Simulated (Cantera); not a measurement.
A perfectly stirred reactor is fed with CH₂O : O₂ : N₂ = 0.009 : 0.054 : 1 (molar parts), at 10.0 bar; it is held at 1523 K, and followed from long to short residence time.

Model: GRI-Mech 3.0 (53 species, 325 reactions), integrated in Cantera.

### Question
What does this change do: CH2O 0.009 to 0.025 parts?

### Answer
```
quantity                 before    after
----------------------  -------  -------
x(CH₂O) at τ = 2.10 s   1.35e-7  2.28e-7
x(O₂) at τ = 2.10 s      0.0423   0.0269
x(H₂O₂) at τ = 2.10 s   2.98e-9  8.14e-9
x(HO₂) at τ = 2.10 s    1.18e-7  1.79e-7
x(NO) at τ = 2.10 s     1.82e-6  1.92e-6
x(CH₂O) at τ = 26.0 ms  3.81e-6  5.96e-6
x(O₂) at τ = 26.0 ms     0.0424   0.0271
x(H₂O₂) at τ = 26.0 ms  2.37e-8  6.87e-8
x(HO₂) at τ = 26.0 ms   2.45e-6  3.77e-6
x(NO) at τ = 26.0 ms    1.47e-6  2.17e-6
```
The temperature is held fixed by assumption; the heat of reaction is taken as removed at once.

### Question
What does this change do: N2 1 to 7 parts?

### Answer
| quantity | before | after |
|---|---|---|
| x(CH₂O) at τ = 2.10 s | 1.35e-7 | 5.24e-8 |
| x(O₂) at τ = 2.10 s | 0.0423 | 0.00637 |
| x(H₂O₂) at τ = 2.10 s | 2.98e-9 | 4.19e-10 |
| x(HO₂) at τ = 2.10 s | 1.18e-7 | 3.61e-8 |
| x(NO) at τ = 2.10 s | 1.82e-6 | 1.75e-6 |
| x(CH₂O) at τ = 26.0 ms | 3.81e-6 | 1.19e-6 |
| x(O₂) at τ = 26.0 ms | 0.0424 | 0.00641 |
| x(H₂O₂) at τ = 26.0 ms | 2.37e-8 | 3.74e-9 |
| x(HO₂) at τ = 26.0 ms | 2.45e-6 | 6.95e-7 |
| x(NO) at τ = 26.0 ms | 1.47e-6 | 1.60e-6 |
